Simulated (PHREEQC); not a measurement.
## Polishing slurry liquid

Dissolve 0.0014 mol K2CO3, 0.011 mol KH2PO4 and 0.00012 mol HCl per kg of water at 25 °C. Closed to the air; pH follows from the charge balance.

Equilibrium calculation in PHREEQC: ion-association model, phreeqc.dat.

- pH: 6.37
- ionic strength: 0.0157 mol/kgw
- specific conductance: 1400 µS/cm
- total alkalinity: 2.68 meq/kg

```csv
species,molality,activity,log γ
K+,0.0138,0.0121,-0.056
H2PO4-,0.00907,0.00805,-0.052
HPO4-2,0.00189,0.00116,-0.212
HCO3-,0.000755,0.000670,-0.052
CO2,0.000645,0.000647,0.002
Cl-,0.000120,0.000106,-0.055
KHPO4-,3.10e-5,2.75e-5,-0.052
H3PO4,5.07e-7,5.09e-7,0.002
H+,4.78e-7,4.29e-7,-0.047
CO3-2,1.18e-7,7.31e-8,-0.209
OH-,2.68e-8,2.36e-8,-0.056
```

Precipitation was switched off in this run. Complexes and solids missing from the database can't appear.
